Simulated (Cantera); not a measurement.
What does this Cantera script print?

```python
import numpy as np
import cantera as ct

gas = ct.Solution("gri30.yaml")
gas.TPX = 625, 23000, {'C2H6': 1, 'O2': 2.92, 'N2': 11}
flame = ct.FreeFlame(gas, width=0.11)
flame.set_refine_criteria(ratio=3, slope=0.08, curve=0.16)
flame.transport_model = "mixture-averaged"
flame.solve(loglevel=0, auto=True)
z, T = flame.grid, flame.T
thick = (T[-1] - T[0]) / np.gradient(T, z).max()
show = ['C2H6', 'O2', 'OH', 'H2O2', 'C2H4', 'O']
print(f"laminar burning velocity  {flame.velocity[0] * 100:.3f} cm/s")
print(f"burnt temperature         {T[-1]:.1f} K")
print(f"thermal thickness         {thick * 1e3:.4f} mm")
print(f"grid points               {len(z)}")
z0 = z[flame.heat_release_rate.argmax()]
print(f"{'z/mm':>9s}{'T/K':>9s}{'u/(m/s)':>9s}" + "".join(f"{s:>11s}" for s in show))
rows = []
for k in (-3, -2, -1.5, -1, -0.5, -0.25, 0, 0.25, 0.5, 1, 2, 4, 8):
    zz = z0 + k * thick
    rows.append([k * thick, np.interp(zz, z, T), np.interp(zz, z, flame.velocity),
                 *(np.interp(zz, z, flame.X[gas.species_index(s)]) for s in show)])
    print(f"{rows[-1][0] * 1e3:9.3f}{rows[-1][1]:9.1f}{rows[-1][2]:9.3f}" + "".join(f"{x:11.3e}" for x in rows[-1][3:]))
```

Result:

```
laminar burning velocity  174.639 cm/s
burnt temperature         2351.7 K
thermal thickness         1.0775 mm
grid points               160
     z/mm      T/K  u/(m/s)       C2H6         O2         OH       H2O2       C2H4          O
   -3.233    625.1    1.749  6.692e-02  1.954e-01  1.770e-12  1.692e-08  3.052e-07  7.385e-13
   -2.155    626.4    1.758  6.671e-02  1.946e-01  2.723e-10  2.299e-07  5.633e-06  8.024e-11
   -1.616    631.8    1.781  6.637e-02  1.934e-01  7.178e-09  1.131e-06  3.577e-05  1.371e-09
   -1.078    681.0    1.940  6.460e-02  1.878e-01  7.794e-07  7.623e-06  4.395e-04  5.425e-08
   -0.539   1053.7    3.100  4.660e-02  1.522e-01  4.576e-05  2.258e-05  4.268e-03  5.146e-06
   -0.269   1459.0    4.422  1.922e-02  1.086e-01  3.973e-04  1.272e-05  7.193e-03  8.968e-05
    0.000   1833.7    5.686  1.402e-03  6.051e-02  2.496e-03  1.627e-06  3.399e-03  8.240e-04
    0.269   2007.9    6.259  1.027e-05  3.078e-02  6.269e-03  2.158e-07  2.908e-04  2.595e-03
    0.539   2052.0    6.387  1.675e-08  1.798e-02  8.768e-03  5.766e-08  8.971e-06  3.959e-03
    1.078   2072.4    6.421  7.420e-14  1.110e-02  9.984e-03  4.738e-08  5.017e-09  4.543e-03
    2.155   2089.6    6.452  2.184e-19  9.240e-03  1.004e-02  4.366e-08  1.940e-13  4.385e-03
    4.310   2111.2    6.505  1.006e-23  8.521e-03  9.893e-03  4.001e-08  1.345e-17  4.046e-03
    8.620   2145.1    6.593  7.437e-29  7.646e-03  9.581e-03  3.517e-08  1.439e-23  3.503e-03
```

Cantera simulation using GRI-Mech 3.0 (53 species, 325 reactions); the numbers are that mechanism's predictions, not measurements. Burning velocities carry a grid error of a few per cent, more on coarse grids.
